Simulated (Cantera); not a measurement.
Ignition delay

Mixture: C₂H₄ : O₂ : N₂ = 1 : 3.16 : 11.9 (molar parts), at 7500 Torr, adiabatic and at constant pressure. Ignition delay is the time to a rise of 400 K.

Cantera simulation using GRI-Mech 3.0 (53 species, 325 reactions); the numbers are that mechanism's predictions, not measurements. GRI-Mech 3.0 was tuned for natural gas; its chemistry of ethylene as a main component is partial and can be far from experiment.

```tsv
T0 (K)	delay (ms)
1150	3.31
1200	0.947
1250	0.288
1300	0.0976
1350	0.0363
1400	0.0159
1450	0.00876
1500	0.00571
1550	0.00410
```

```
Property                                                 Value
--------------------------------------------------  ----------
apparent activation energy between 1450 and 1550 K  140 kJ/mol
```
